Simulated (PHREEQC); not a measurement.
0.081 mol of Quartz (SiO2) reacts with 1 kg of water at 25 °C by the database's rate law, with 5.7 m² per mol, salt factor 1. O2 is buffered at 0.21 atm. The system is closed to CO2. Precipitation was switched off in this run.

Base run: PHREEQC, ion-association model, phreeqc.dat. Each further column changes one thing. The table gives pH.

| time (s) | base | surface area ten times larger | temperature from 25 to 40 °C |
|---|---|---|---|
| 4.38e7 | 7.00 | 6.99 | 6.76 |
| 1.31e8 | 6.99 | 6.96 | 6.75 |
| 2.19e8 | 6.99 | 6.95 | 6.75 |
| 3.06e8 | 6.99 | 6.93 | 6.74 |
| 3.94e8 | 6.99 | 6.92 | 6.73 |
| 4.38e8 | 6.99 | 6.91 | 6.73 |
| 5.25e8 | 6.98 | 6.90 | 6.73 |
| 6.12e8 | 6.98 | 6.89 | 6.72 |
| 7.00e8 | 6.98 | 6.88 | 6.71 |

 Constants without temperature data keep their 25 °C values here.
